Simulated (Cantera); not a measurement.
A closed system holds: 1 mol Al(CH3)3, a varied amount of N2O, 53 mol H2, at 0.000110 bar.

These are equilibrium values from Cantera (NASA tables, ideal gas, pure condensed phases), not measurements of a reactor. Candidate condensed phases: Al, AlN, Al2O3, C, C6H6, C7H8, C8H18, H2O; 148 gas species. The feed counts by its element totals alone. Mutual solubility and eutectic melting of coexisting phases are not modelled. Condensed phases not in the tables: aluminium oxynitride. Kinetics and transport are ignored.

Q: What condenses at these points (T in K, n(N2O) in mol): (1523, 1.4); (2023, 2.9); (1023, 3.9); (2023, 4.4); (2023, 2.4); (2123, 2.9); (2123, 3.9); (1223, 1.9)?

A: 
```tsv
T (K)	n(N2O) in mol	condensed phases	Al condensed (%)
1523	1.4	AlN + C	94.3
2023	2.9	gas only	0.0
1023	3.9	Al2O3 + C	100.0
2023	4.4	Al2O3	77.8
2023	2.4	C	0.0
2123	2.9	gas only	0.0
2123	3.9	Al2O3	26.6
1223	1.9	AlN + Al2O3 + C	100.0
```
